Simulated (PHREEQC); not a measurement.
PHREEQC input (ion-association model, wateq4f.dat):

```
SOLUTION_SPECIES
  PO4-3 + 3H+ = H3PO4  # constants of phreeqc.dat
    -log_k 21.721
    -delta_h -10.1 kJ
SOLUTION 1
  temp 25
  units mol/kgw
  pH 7 charge
  N(5) 0.0056
  Pb 0.0028
  Cl 0.00107
  Ca 0.00041
  P 0.086
  Na 0.08625
END
```

Output (species under 1e-10 mol/kgw left out):

```
Initial solution 1.

-----------------------------Solution composition------------------------------

	Elements           Molality       Moles

	Ca                4.100e-04   4.100e-04
	Cl                1.070e-03   1.070e-03
	N(5)              5.600e-03   5.600e-03
	Na                8.625e-02   8.625e-02
	P                 8.600e-02   8.600e-02
	Pb                2.800e-03   2.800e-03

----------------------------Description of solution----------------------------

                                       pH  =   4.482      Charge balance
                                       pe  =   4.000
                        Activity of water  =   0.997
                 Ionic strength (mol/kgw)  =   9.560e-02
                       Mass of water (kg)  =   1.000e+00
                 Total alkalinity (eq/kg)  =  -2.121e-10
                       Temperature (°C)  =  25.00
                  Electrical balance (eq)  =   4.990e-10
 Percent error, 100*(Cat-|An|)/(Cat+|An|)  =   0.00
                               Iterations  =   9
                                  Total H  = 1.111844e+02
                                  Total O  = 5.586702e+01

----------------------------Distribution of species----------------------------

                                               Log       Log       Log    mole V
   Species          Molality    Activity  Molality  Activity     Gamma  cm³/mol

   H+              3.989e-05   3.299e-05    -4.399    -4.482    -0.082      0.00
   OH-             3.954e-10   3.025e-10    -9.403    -9.519    -0.116     (0)
   H2O             5.551e+01   9.969e-01     1.744    -0.001     0.000     18.07
Ca            4.100e-04
   Ca+2            2.170e-04   8.590e-05    -3.663    -4.066    -0.403     (0)
   CaH2PO4+        1.871e-04   1.480e-04    -3.728    -3.830    -0.102     (0)
   CaHPO4          5.838e-06   5.968e-06    -5.234    -5.224     0.010     (0)
   CaPO4-          5.410e-10   4.279e-10    -9.267    -9.369    -0.102     (0)
Cl            1.070e-03
   Cl-             1.029e-03   7.901e-04    -2.987    -3.102    -0.115     (0)
   PbCl+           4.056e-05   3.179e-05    -4.392    -4.498    -0.106     (0)
   PbCl2           3.894e-08   3.981e-08    -7.410    -7.400     0.010     (0)
N(5)          5.600e-03
   NO3-            5.520e-03   4.179e-03    -2.258    -2.379    -0.121     (0)
   PbNO3+          7.972e-05   6.248e-05    -4.098    -4.204    -0.106     (0)
Na            8.625e-02
   Na+             8.623e-02   6.772e-02    -1.064    -1.169    -0.105     (0)
   NaHPO4-         2.115e-05   1.673e-05    -4.675    -4.776    -0.102     (0)
P             8.600e-02
   H2PO4-          8.513e-02   6.734e-02    -1.070    -1.172    -0.102     (0)
   HPO4-2          3.320e-04   1.267e-04    -3.479    -3.897    -0.418     (0)
   H3PO4           3.200e-04   3.271e-04    -3.495    -3.485     0.010     (0)
   CaH2PO4+        1.871e-04   1.480e-04    -3.728    -3.830    -0.102     (0)
   NaHPO4-         2.115e-05   1.673e-05    -4.675    -4.776    -0.102     (0)
   CaHPO4          5.838e-06   5.968e-06    -5.234    -5.224     0.010     (0)
   CaPO4-          5.410e-10   4.279e-10    -9.267    -9.369    -0.102     (0)
Pb            2.800e-03
   Pb+2            2.679e-03   1.011e-03    -2.572    -2.995    -0.423     (0)
   PbNO3+          7.972e-05   6.248e-05    -4.098    -4.204    -0.106     (0)
   PbCl+           4.056e-05   3.179e-05    -4.392    -4.498    -0.106     (0)
   PbOH+           7.597e-07   5.954e-07    -6.119    -6.225    -0.106     (0)
   Pb2OH+3         1.207e-07   1.347e-08    -6.918    -7.871    -0.952     (0)
   PbCl2           3.894e-08   3.981e-08    -7.410    -7.400     0.010     (0)

------------------------------Saturation indices-------------------------------

  Phase               SI** log IAP   log K(298 K,   1 atm)

  Clpyromorphite   31.07    -53.36  -84.43  Pb5(PO4)3Cl
  Cotunnite        -4.43     -9.20   -4.77  PbCl2
  H2(g)           -16.96    -20.11   -3.15  H2
  H2O(g)           -1.51     -0.00    1.51  H2O
  Halite           -5.85     -4.27    1.58  NaCl
  Hxypyromorphite  17.01    -45.78  -62.79  Pb5(PO4)3OH
  Hydroxyapatite  -10.68    -14.10   -3.42  Ca5(PO4)3OH
  Litharge         -6.75      5.97   12.72  PbO
  Massicot         -6.94      5.97   12.91  PbO
  Minium          -38.83     34.86   73.69  Pb3O4
  O2(g)           -49.26    -52.16   -2.89  O2
  Pb(OH)2          -2.18      5.97    8.15  Pb(OH)2
  Pb2O(OH)2       -14.27     11.93   26.20  PbO:Pb(OH)2
  Pb2O3           -32.15     28.89   61.04  Pb2O3
  PbHPO4            4.57     -6.89  -11.46  PbHPO4
  PbMetal         -15.27    -11.00    4.27  Pb
  PbO:0.3H2O       -7.01      5.97   12.98  PbO:0.33H2O
  Plattnerite     -26.37     22.93   49.30  PbO2
  Portlandite     -17.91      4.89   22.80  Ca(OH)2

**For a gas, SI = log10(fugacity). Fugacity = pressure * phi / 1 atm.
  For ideal gases, phi = 1.
```

Precipitation was switched off in this run. Saturation is exceeded, for instance for Clpyromorphite, Hxypyromorphite; the values hold only as long as no solid forms. H3PO4, which wateq4f.dat lacks, is added to it with the constant of phreeqc.dat. The database has no phosphate complexes of Pb. Rows of some solids may be left out of the saturation table. The pe isn't typed and stays at its default of 4, so the indices of metals, sulfur and redox gases mean little.
